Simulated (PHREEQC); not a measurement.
Predominance of Mn at 25 °C: total Mn 4e-05 mol/kgw, in an inert sodium salt; pH is set by adding NaOH or an inert acid, and the ionic strength runs from 0.0012 to 0.14 mol/kgw over the map. No CO2 enters from the air. The second axis is pe, inside the stability field of water, with full redox equilibrium. Only these solids could form: Pyrochroite, Pyrolusite, Manganite, Hausmannite, Bixbyite.  Each point names the form that holds most of the Mn.

The numbers come from PHREEQC with the ion-association model, wateq4f.dat.

Q: At pe = 14, how does the predominant form change with pH (grid from 1 to 6, step 1)?

A: Mn+2 at pH 1 to 4; Pyrolusite (solid) at pH 5 to 6.

Q: At pe = 8, how does the predominant form change with pH (grid from 1 to 12, step 1)?

A: Mn+2 at pH 1 to 7; Bixbyite (solid) at pH 8; Pyrolusite (solid) at pH 9 to 12.

Phases and species missing from the database can't appear, and slow reactions may keep a real system off this map.
